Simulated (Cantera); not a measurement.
# Fluorocarbon and chlorocarbon gases: C2F6 + H2

A closed system holds: 1 mol C2F6, 0.38 mol H2, held at 2273.15 K and 13.3 mbar.

Method: chemical equilibrium by Gibbs-energy minimisation in Cantera with the NASA 1993 tables (ideal gas, pure condensed phases). Candidate condensed phases: C, C6H6, C7H8, C8H18; 95 gas species. The feed counts by its element totals alone. Gases not in the tables: C2F6 and larger saturated fluorocarbons. Kinetics and transport are ignored.

- x(CF2) = 0.324
- x(HF) = 0.252
- x(CF4) = 0.214
- x(F) = 0.194
- x(CF3) = 0.0136
- x(CF) = 0.00292
- x(C2F2) = 1.20e-5
- x(C2F4) = 9.41e-6
- x(H) = 7.54e-6
- n(C(graphite)) = 0.331 mol
- gas amount = 3.012 mol
